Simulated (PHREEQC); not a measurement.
PHREEQC input (ion-association model, phreeqc.dat):

```
SOLUTION 1
  temp 80
  units mmol/kgw
  pH 7 charge
  C(4) 0.14
END
USE solution 1
INCREMENTAL_REACTIONS true
KINETICS 1
  Quartz
    -formula SiO2
    -m0 0.17
    -parms 3 1
  -steps 3.125e+07 3.125e+07 3.125e+07 3.125e+07 3.12e+07 3.13e+07 3.13e+07 3.12e+07 3.12e+07 3.13e+07 3.13e+07 3.12e+07 3.12e+07 3.13e+07 3.13e+07 3.12e+07
  -cvode true
EQUILIBRIUM_PHASES 1
  O2(g) -0.68 10
SELECTED_OUTPUT 1
  -reset false
  -pH true
  -pe true
  -ionic_strength true
  -water true
  -kinetic_reactants Quartz
  -totals C Si C(-4) C(4)
  -molalities H+ H4SiO4 CO3-2 OH- O2 HCO3- CO2 (CO2)2 H3SiO4- H2SiO4-2
  -saturation_indices Quartz SiO2(a)
PRINT
  -reset false
END
```

Selected output (columns that matter, 16 of 16 rows; time (s) added in front):

```
time (s)	pH	mu	Si	m_H+	m_H4SiO4	m_OH-	m_HCO3-	m_CO2	si_Quartz	si_SiO2(a)	k_Quartz	dk_Quartz
3.125e+07	5.1074	7.8378e-06	8.4452e-05	7.8377e-06	8.4446e-05	3.3131e-08	7.7981e-06	0.0001322	-0.7768	-1.7435	0.16992	-8.4452e-05
6.25e+07	5.1072	7.8405e-06	0.00015476	7.8404e-06	0.00015475	3.3119e-08	7.7955e-06	0.0001322	-0.5137	-1.4804	0.16985	-7.0311e-05
9.375e+07	5.1071	7.8428e-06	0.00021331	7.8427e-06	0.00021329	3.311e-08	7.7934e-06	0.00013221	-0.3744	-1.3411	0.16979	-5.8544e-05
1.25e+08	5.107	7.8446e-06	0.00026205	7.8446e-06	0.00026203	3.3102e-08	7.7916e-06	0.00013221	-0.285	-1.2517	0.16974	-4.8744e-05
1.562e+08	5.1069	7.8462e-06	0.00030259	7.8461e-06	0.00030257	3.3095e-08	7.7902e-06	0.00013221	-0.2225	-1.1892	0.1697	-4.0537e-05
1.875e+08	5.1069	7.8475e-06	0.00033646	7.8475e-06	0.00033644	3.309e-08	7.789e-06	0.00013221	-0.1764	-1.1431	0.16966	-3.387e-05
2.188e+08	5.1068	7.8486e-06	0.00036467	7.8485e-06	0.00036464	3.3085e-08	7.7879e-06	0.00013221	-0.1415	-1.1082	0.16964	-2.8203e-05
2.5e+08	5.1067	7.8495e-06	0.00038808	7.8495e-06	0.00038805	3.3081e-08	7.7871e-06	0.00013221	-0.1145	-1.0812	0.16961	-2.3416e-05
2.812e+08	5.1067	7.8503e-06	0.00040759	7.8502e-06	0.00040756	3.3078e-08	7.7864e-06	0.00013221	-0.0932	-1.0599	0.16959	-1.9511e-05
3.125e+08	5.1067	7.8509e-06	0.0004239	7.8508e-06	0.00042387	3.3075e-08	7.7858e-06	0.00013221	-0.0761	-1.0428	0.16958	-1.6305e-05
3.438e+08	5.1066	7.8514e-06	0.00043748	7.8514e-06	0.00043745	3.3073e-08	7.7853e-06	0.00013221	-0.0624	-1.0291	0.16956	-1.358e-05
3.75e+08	5.1066	7.8519e-06	0.00044876	7.8518e-06	0.00044872	3.3071e-08	7.7849e-06	0.00013221	-0.0514	-1.0181	0.16955	-1.1276e-05
4.062e+08	5.1066	7.8522e-06	0.00045815	7.8522e-06	0.00045811	3.307e-08	7.7846e-06	0.00013222	-0.0424	-1.0091	0.16954	-9.3914e-06
4.375e+08	5.1066	7.8525e-06	0.000466	7.8525e-06	0.00046596	3.3069e-08	7.7843e-06	0.00013222	-0.035	-1.0017	0.16953	-7.8473e-06
4.688e+08	5.1066	7.8528e-06	0.00047253	7.8527e-06	0.0004725	3.3068e-08	7.7841e-06	0.00013222	-0.0289	-0.9956	0.16953	-6.5394e-06
5e+08	5.1066	7.853e-06	0.00047796	7.8529e-06	0.00047793	3.3067e-08	7.7839e-06	0.00013222	-0.024	-0.9907	0.16952	-5.4261e-06
```

At this temperature some constants are extrapolated from 25 °C, and those without enthalpy data are left unchanged.
